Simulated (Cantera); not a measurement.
An adiabatic, constant-volume homogeneous reactor starts with C₂H₄ : O₂ : N₂ = 1 : 7.89 : 29.7 (molar parts), at 1598 K and 10.0 bar. Integrator tolerance rtol = 1e-08.

Model: GRI-Mech 3.0 (53 species, 325 reactions), integrated in Cantera. GRI-Mech 3.0 was tuned for natural gas; its chemistry of ethylene as a main component is partial and can be far from experiment.

Question: What does this change do: constant pressure in place of constant volume?

Answer: 
```
quantity                                                            before                                    after
---------------------------------  ---------------------------------------  ---------------------------------------
time of steepest temperature rise                                  4.45 µs                                  4.66 µs
temperature at 0.100 s                                              2607 K                                   2427 K
equilibrium temperature                                             2607 K                                   2427 K
x(C₂H₄) at 0.100 s                   <1e-12 (gas-phase equilibrium <1e-12)    <1e-12 (gas-phase equilibrium <1e-12)
x(O₂) at 0.100 s                       0.115 (gas-phase equilibrium 0.115)      0.118 (gas-phase equilibrium 0.118)
x(OH) at 0.100 s                   0.00593 (gas-phase equilibrium 0.00593)  0.00393 (gas-phase equilibrium 0.00393)
x(O) at 0.100 s                    0.00203 (gas-phase equilibrium 0.00203)  0.00109 (gas-phase equilibrium 0.00109)
x(NO) at 0.100 s                     0.0200 (gas-phase equilibrium 0.0200)    0.0149 (gas-phase equilibrium 0.0149)
x(N₂O) at 0.100 s                  4.42e-6 (gas-phase equilibrium 4.42e-6)  2.57e-6 (gas-phase equilibrium 2.57e-6)
```
